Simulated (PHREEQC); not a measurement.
Part of a PHREEQC output (ion-association model, wateq4f.dat) (species under 1e-09 mol/kgw left out):

```
Initial solution 1.

-----------------------------Solution composition------------------------------

	Elements           Molality       Moles

	B                 7.000e-03   7.000e-03
	K                 9.300e-01   9.300e-01
	P                 3.100e-01   3.100e-01
	Tma               2.500e-03   2.500e-03

----------------------------Description of solution----------------------------

                                       pH  =  11.199      Charge balance
                                       pe  =   4.000
                        Activity of water  =   0.978
                 Ionic strength (mol/kgw)  =   1.648e+00
                       Mass of water (kg)  =   1.000e+00
                 Total alkalinity (eq/kg)  =   6.225e-01
                       Temperature (°C)  =  84.00
                  Electrical balance (eq)  =  -3.062e-12
 Percent error, 100*(Cat-|An|)/(Cat+|An|)  =  -0.00
                               Iterations  =   9
                                  Total H  = 1.112070e+02
                                  Total O  = 5.685527e+01

----------------------------Distribution of species----------------------------

                                               Log       Log       Log    mole V
   Species          Molality    Activity  Molality  Activity     Gamma  cm³/mol

   OH-             8.806e-02   4.481e-02    -1.055    -1.349    -0.293     (0)
   H2O             5.551e+01   9.775e-01     1.744    -0.010     0.000     18.59
B             7.000e-03
   H2BO3-          6.991e-03   3.090e-03    -2.155    -2.510    -0.355     (0)
   H3BO3           9.467e-06   1.384e-05    -5.024    -4.859     0.165     (0)
K             9.300e-01
   K+              9.154e-01   4.931e-01    -0.038    -0.307    -0.269     (0)
   KHPO4-          1.457e-02   8.760e-03    -1.836    -2.057    -0.221     (0)
O(0)          1.418e-09
P             3.100e-01
   PO4-3           2.175e-01   1.736e-03    -0.663    -2.760    -2.098     (0)
   HPO4-2          7.797e-02   9.111e-03    -1.108    -2.040    -0.932     (0)
   KHPO4-          1.457e-02   8.760e-03    -1.836    -2.057    -0.221     (0)
   H2PO4-          1.173e-06   7.050e-07    -5.931    -6.152    -0.221     (0)
Tma           2.500e-03
   Tma+            2.500e-03   1.342e-03    -2.602    -2.872    -0.270     (0)

------------------------------Saturation indices-------------------------------

  Phase               SI** log IAP   log K(357 K,   1 atm)

  H2(g)           -30.40    -33.76   -3.36  H2
  H2O(g)           -0.25     -0.01    0.24  H2O
  O2(g)            -5.88     -8.98   -3.11  O2

**For a gas, SI = log10(fugacity). Fugacity = pressure * phi / 1 atm.
  For ideal gases, phi = 1.
```

What share of the K does its main species hold, and what mean charge does dissolved K carry?

K+ holds 98 % of the K; over all its species the charge per K is 0.97.

This is a speciation only: nothing precipitates in the calculation. Ionic strength above about 0.7 mol/kgw puts this run outside the model's range. Complexes and solids missing from the database can't appear. (CH3)4N+ isn't in the database: it is added as a free cation with an ion size of 4 Å. H3PO4, which wateq4f.dat lacks, is added to it with the constant of phreeqc.dat. Away from 25 °C the constants follow the database's enthalpies or fits; those with neither stay at their 25 °C values. Rows of some solids may be left out of the saturation table. The pe isn't typed and stays at its default of 4, so the indices of metals, sulfur and redox gases mean little. Solids whose constants lack an enthalpy keep their 25 °C log K in the table.
